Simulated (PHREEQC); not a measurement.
Metal-bearing waste water (model solution)

Make-up at 25 °C: 0.002 mol/kgw ZnSO4, 3.1e-05 mol/kgw ZnCl2 and 0.0099 mol/kgw Na2SO4. Closed to the air; pH follows from the charge balance.

All values are PHREEQC results (ion-association model, wateq4f.dat), not measurements.

Question: Give the saturation index SI = log(IAP/K) of Zincite(c) (ZnO), Zn(OH)2-e (Zn(OH)2), Mirabilite (Na2SO4:10H2O), Goslarite (ZnSO4:7H2O), Zn(OH)2-a (Zn(OH)2), before anything precipitates. Which could form?

Answer: Zincite(c) -2.02; Zn(OH)2-e -2.38; Mirabilite -4.73; Goslarite -3.51; Zn(OH)2-a -3.33. All of them are undersaturated. (pH 6.16.)

A positive SI says that a solid can form, not how fast.
